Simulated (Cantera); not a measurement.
What does this Cantera script print?

```python
import numpy as np
import cantera as ct

gas_names = """
    Hg NO2 N2O
""".split()
cond_names = """
    HgO(s)
""".split()


# ... load() reads the species with a 1 bar reference pressure and builds the phases ...
species = {s.name: s for s in load("nasa_gas.yaml", gas_names) + load("nasa_condensed.yaml", cond_names)}
# Each term lists the table entries of one substance; the one whose range holds T is used.
reactions = {
    '3 Hg(g) + 2 NO2(g) = 3 HgO + N2O(g)':
        [(-3, ['Hg']), (-2, ['NO2']), (3, ['HgO(s)']), (1, ['N2O'])],
}


def pick(names, T):
    return next(species[n] for n in names if species[n].thermo.min_temp <= T <= species[n].thermo.max_temp)


results = []
for label, terms in reactions.items():
    print(label)
    print("     T/K   dH/kJ  dS/(J/K)   dG/kJ   log10 K")
    for T in [725, 750, 775, 800, 825, 850, 875, 900, 925, 950]:
        used = [(nu, pick(names, T)) for nu, names in terms]
        dH = sum(nu * s.thermo.h(T) for nu, s in used) / 1e6
        dS = sum(nu * s.thermo.s(T) for nu, s in used) / 1e3
        dG = dH - T * dS / 1e3
        logK = -dG * 1e6 / (ct.gas_constant * T * np.log(10))
        results.append((label, T, dH, dS, dG, logK, [s.name for _, s in used]))
        print(f"{T:8g} {dH:8.1f} {dS:8.1f} {dG:8.1f} {logK:8.2f}")
```

Result:

```
3 Hg(g) + 2 NO2(g) = 3 HgO + N2O(g)
     T/K   dH/kJ  dS/(J/K)   dG/kJ   log10 K
     725   -421.9   -531.5    -36.5     2.63
     750   -420.3   -529.4    -23.3     1.62
     775   -418.8   -527.4    -10.1     0.68
     800   -417.3   -525.5      3.1    -0.20
     825   -415.7   -523.6     16.2    -1.03
     850   -414.2   -521.7     29.3    -1.80
     875   -412.6   -519.9     42.3    -2.52
     900   -411.0   -518.1     55.3    -3.21
     925   -409.4   -516.3     68.2    -3.85
     950   -407.8   -514.6     81.1    -4.46
```

Standard-state values (1 bar) from the NASA 1993 polynomials, evaluated with Cantera. Condensed species are held in their standard states even where they would react or evaporate.
